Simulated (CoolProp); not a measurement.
The fluid at 422.1 K and 0.0487 MPa is compressed adiabatically to 0.291 MPa with isentropic efficiency 0.9. The same conditions are run with several fluids, on thermodynamics alone (safety and materials aside).

Model: reference Helmholtz-energy equation of state of each fluid (water: Wagner 2002; n-octane: Beckmüller 2019; n-perfluoropentane: Gao 2022; diethyl ether: Thol 2014; oxygen: Schmidt 1985), in CoolProp.

Task: Rank water, n-octane, n-perfluoropentane, diethyl ether, oxygen by work (kJ/kg), highest first.

Result: water (479), oxygen (279), diethyl ether (97.4), n-octane (59.7), n-perfluoropentane (24.4)

```csv
fluid,final temperature (K),final density (kg/m³)
water,664.6,0.953
n-octane,453.1,9.86
n-perfluoropentane,448.4,23.4
diethyl ether,470.5,5.66
oxygen,704.0,1.59
```

Above 300 K oxygen's equation is extrapolated.
